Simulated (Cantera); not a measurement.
A perfectly stirred reactor is fed with CH4 : O2 : N2 : H2 = 1 : 1.25 : 4.7 : 0.14 (molar parts), equivalence ratio 1.7, at 8.49 atm; it is adiabatic with a 623 K inlet, and is followed from long to short residence time, starting on the burning branch (τ in s: 0.066, 0.024, 0.0088, 0.0032, 0.0012, 0.00042, 0.00015, 5.5e-05, 2e-05).

Detailed kinetics in Cantera: GRI-Mech 3.0 (53 species, 325 reactions).

x: mole fraction; the columns are a selection and need not sum to one.

```json
[
 {"τ (s)": "0.066", "T (K)": "2052", "x CH4": "0.00141", "x O2": "6.20e-5", "x H2O2": "3.63e-9", "x NO": "2.03e-5", "x CH2O": "1.68e-6", "x H2O": "0.164"},
 {"τ (s)": "0.024", "T (K)": "2058", "x CH4": "0.00258", "x O2": "0.000160", "x H2O2": "9.19e-9", "x NO": "2.02e-5", "x CH2O": "3.63e-6", "x H2O": "0.166"},
 {"τ (s)": "0.0088", "T (K)": "2066", "x CH4": "0.00414", "x O2": "0.000401", "x H2O2": "2.33e-8", "x NO": "1.71e-5", "x CH2O": "7.55e-6", "x H2O": "0.170"},
 {"τ (s)": "0.0032", "T (K)": "2071", "x CH4": "[?]", "x O2": "[?]", "x H2O2": "[?]", "x NO": "[?]", "x CH2O": "[?]", "x H2O": "0.175"},
 {"τ (s)": "0.0012", "T (K)": "2068", "x CH4": "0.00838", "x O2": "0.00234", "x H2O2": "1.50e-7", "x NO": "9.26e-6", "x CH2O": "3.19e-5", "x H2O": "0.179"},
 {"τ (s)": "0.00042", "T (K)": "2043", "x CH4": "0.0119", "x O2": "0.00597", "x H2O2": "4.25e-7", "x NO": "5.00e-6", "x CH2O": "7.16e-5", "x H2O": "0.180"},
 {"τ (s)": "0.00015", "T (K)": "1922", "x CH4": "[?]", "x O2": "[?]", "x H2O2": "[?]", "x NO": "[?]", "x CH2O": "[?]", "x H2O": "0.171"},
 {"τ (s)": "5.5e-5", "T (K)": "623", "x CH4": "0.141", "x O2": "0.176", "x H2O2": "<1e-12", "x NO": "<1e-12", "x CH2O": "<1e-12", "x H2O": "<1e-12"},
 {"τ (s)": "2.0e-5", "T (K)": "623", "x CH4": "0.141", "x O2": "0.176", "x H2O2": "<1e-12", "x NO": "<1e-12", "x CH2O": "<1e-12", "x H2O": "<1e-12"}
]
```

Task: Complete the blanks.

Result: 
- 0.0032, x CH4: 0.00608
- 0.0032, x O2: 0.000988
- 0.0032, x H2O2: 5.98e-8
- 0.0032, x NO: 1.31e-5
- 0.0032, x CH2O: 1.57e-5
- 0.00015, x CH4: 0.0211
- 0.00015, x O2: 0.0202
- 0.00015, x H2O2: 1.60e-6
- 0.00015, x NO: 8.78e-7
- 0.00015, x CH2O: 0.000233
